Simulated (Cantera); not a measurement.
Cantera run, input and output.

```python
import numpy as np
import cantera as ct

gas = ct.Solution("gri30.yaml")
gas.TPX = 525, 1700000, {'CH4': 1, 'O2': 1.54, 'N2': 5.78, 'H2O': 2.5, 'H2': 0.18}
inlet = ct.Reservoir(gas, clone=True)
gas.equilibrate("HP")  # start burning
reactor = ct.IdealGasConstPressureReactor(gas, energy="on", clone=False)
exhaust = ct.Reservoir(gas, clone=True)
tau = [0.075, 0.035, 0.016, 0.0076, 0.0036, 0.0017, 0.00078, 0.00036, 0.00017, 7.9e-05, 3.7e-05, 1.7e-05][0]
for a, b in ((inlet, reactor), (reactor, exhaust)):
    ct.MassFlowController(a, b, mdot=lambda t: reactor.mass / tau)
net = ct.ReactorNet([reactor])
show = ['CH4', 'O2', 'H2O', 'H2O2', 'CH2', 'O', 'CH2CO']

rows = []
print(f"{'tau/s':>10s}{'T/K':>9s}" + "".join(f"{s:>11s}" for s in show))
for tau in [0.075, 0.035, 0.016, 0.0076, 0.0036, 0.0017, 0.00078, 0.00036, 0.00017, 7.9e-05, 3.7e-05, 1.7e-05]:
    net.initial_time = 0.0
    net.advance(30 * tau)
    before = gas.X
    net.advance(40 * tau)
    drift = np.max(np.abs(gas.X - before) / (gas.X + 1e-9))
    rows.append([gas.T, *gas[show].X, drift])
    print(f"{tau:10.3e}{gas.T:9.1f}" + "".join(f"{x:11.3e}" for x in gas[show].X))
```

It prints:

```
     tau/s      T/K        CH4         O2        H2O       H2O2        CH2          O      CH2CO
 7.500e-02   1835.2  3.097e-03  1.875e-04  3.538e-01  1.634e-08  2.557e-08  2.822e-08  2.601e-06
 3.500e-02   1839.5  4.250e-03  3.773e-04  3.566e-01  3.343e-08  4.935e-08  5.340e-08  5.616e-06
 1.600e-02   1841.9  5.482e-03  7.619e-04  3.599e-01  7.009e-08  9.459e-08  1.057e-07  1.161e-05
 7.600e-03   1839.8  6.604e-03  1.455e-03  3.627e-01  1.435e-07  1.697e-07  2.056e-07  2.233e-05
 3.600e-03   1830.3  7.627e-03  2.708e-03  3.647e-01  3.016e-07  2.894e-07  4.048e-07  4.236e-05
 1.700e-03   1808.7  8.620e-03  4.919e-03  3.654e-01  6.605e-07  4.544e-07  8.039e-07  8.030e-05
 7.800e-04   1763.3  1.011e-02  9.287e-03  3.640e-01  1.601e-06  6.066e-07  1.639e-06  1.596e-04
 3.600e-04    525.0  9.091e-02  1.400e-01  2.273e-01 -4.314e-17 -9.523e-36  1.316e-26 -4.000e-17
 1.700e-04    525.0  9.091e-02  1.400e-01  2.273e-01 -8.422e-19 -5.925e-36  1.075e-26 -7.809e-19
 7.900e-05    525.0  9.091e-02  1.400e-01  2.273e-01 -5.136e-21 -1.523e-36  9.120e-27 -4.762e-21
 3.700e-05    525.0  9.091e-02  1.400e-01  2.273e-01 -3.244e-22 -2.926e-39  7.838e-27 -3.008e-22
 1.700e-05    525.0  9.091e-02  1.400e-01  2.273e-01 -2.048e-23  3.615e-38  6.320e-27 -1.900e-23
```

Model: GRI-Mech 3.0 (53 species, 325 reactions), integrated in Cantera. The pressure lies above the range GRI-Mech 3.0 was tuned for (to about 10 atm).
